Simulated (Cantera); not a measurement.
A Cantera script and what it prints.

```python
import numpy as np
import cantera as ct

gas_names = """
    H
""".split()
cond_names = """
    MgO(s) MgO(L) MgO2H2(s) Mg(cr) Mg(L)
""".split()


def load(file, names, dense=False):
    # The tables refer to 1 bar. Condensed volumes are neglected.
    table = {s.name: s for s in ct.Species.list_from_file(file)}
    out = []
    for n in names:
        d = dict(table[n].input_data)
        d["thermo"] = dict(d["thermo"], **{"reference-pressure": 1e5})
        if dense:
            d["equation-of-state"] = {"model": "constant-volume", "density": "1e6 g/cm^3"}
        out.append(ct.Species.from_dict(d))
    return out


species = {s.name: s for s in load("nasa_gas.yaml", gas_names) + load("nasa_condensed.yaml", cond_names)}
# Each term lists the table entries of one substance; the one whose range holds T is used.
reactions = {
    '2 H(g) + 2 MgO = Mg(OH)2 + Mg':
        [(-2, ['H']), (-2, ['MgO(s)', 'MgO(L)']), (1, ['MgO2H2(s)']), (1, ['Mg(cr)', 'Mg(L)'])],
}


def pick(names, T):
    return next(species[n] for n in names if species[n].thermo.min_temp <= T <= species[n].thermo.max_temp)


results = []
for label, terms in reactions.items():
    print(label)
    print("     T/K   dH/kJ  dS/(J/K)   dG/kJ   log10 K")
    for T in [598, 623, 648, 673, 698, 723, 748, 773, 798, 823]:
        used = [(nu, pick(names, T)) for nu, names in terms]
        dH = sum(nu * s.thermo.h(T) for nu, s in used) / 1e6
        dS = sum(nu * s.thermo.s(T) for nu, s in used) / 1e3
        dG = dH - T * dS / 1e3
        logK = -dG * 1e6 / (ct.gas_constant * T * np.log(10))
        results.append((label, T, dH, dS, dG, logK, [s.name for _, s in used]))
        print(f"{T:8g} {dH:8.1f} {dS:8.1f} {dG:8.1f} {logK:8.2f}")
```

Result:

```
2 H(g) + 2 MgO = Mg(OH)2 + Mg
     T/K   dH/kJ  dS/(J/K)   dG/kJ   log10 K
     598   -160.5   -193.3    -44.9     3.92
     623   -160.6   -193.4    -40.1     3.36
     648   -160.7   -193.6    -35.2     2.84
     673   -160.7   -193.7    -30.4     2.36
     698   -160.8   -193.8    -25.5     1.91
     723   -160.8   -193.8    -20.7     1.50
     748   -160.9   -193.9    -15.9     1.11
     773   -160.9   -193.9    -11.0     0.74
     798   -160.9   -193.9     -6.2     0.40
     823   -160.9   -193.9     -1.3     0.08
```

Standard-state values (1 bar) from the NASA 1993 polynomials, evaluated with Cantera. Condensed species are held in their standard states even where they would react or evaporate.
